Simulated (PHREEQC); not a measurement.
4.5 g of hydrous ferric oxide (600 m²/g; 0.2 weak and 0.005 strong sites per Fe, Dzombak-Morel constants, diffuse double layer) in 1 kg of water with 0.3 mol/kgw of an inert sodium salt, at 25 °C; the pH is set by adding NaOH or the inert anion's acid. O2 is buffered at 0.21 atm. No CO2 enters from the air. Nothing may precipitate in this run.

Base run: PHREEQC, ion-association model, wateq4f.dat. Each further column changes one thing. The table gives surface charge σ (C/m²).

```csv
pH,base,background salt from 0.3 to 0.03 mol/kgw,oxide from 4.5 to 22 g/kgw,0.0048 mol/kgw CdCl2 added
4,0.349,0.276,0.350,0.350
4.5,0.319,0.217,0.321,0.320
5.5,0.211,0.113,0.213,0.215
6,0.154,0.075,0.155,0.161
6.5,0.106,0.048,0.106,0.123
7.5,0.034,0.014,0.034,0.092
8,0.006,0.002,0.006,0.072
8.5,-0.021,-0.008,-0.021,0.049
9.5,-0.087,-0.038,-0.088,0.007
10,-0.132,-0.062,-0.133,-0.008
```

 In at least one series the solution becomes supersaturated in solids that the run did not let form, among them Cd(OH)2.
